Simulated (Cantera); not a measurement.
A freely propagating, adiabatic, planar premixed flame of C₂H₄ : O₂ : N₂ = 1 : 2.14 : 8.06 (molar parts), equivalence ratio 1.4, unburnt at 575 K and 1.01 bar; mixture-averaged transport, grid criteria slope 0.08 and curve 0.16, no radiation.

Model: GRI-Mech 3.0 (53 species, 325 reactions), integrated in Cantera. GRI-Mech 3.0 was tuned for natural gas; its chemistry of ethylene as a main component is partial and can be far from experiment. Burning velocities carry a grid error of a few per cent, more on coarse grids.

Q: What does this change do: N2 8.06 to 6.3 parts?

A: 
```csv
quantity,before,after
laminar burning velocity,240 cm/s,312 cm/s
thermal thickness,0.224 mm,0.189 mm
peak x(H₂),0.0421,0.0501
peak x(C₂H₆),0.000414,0.000472
peak x(CH₄),0.00205,0.00221
```
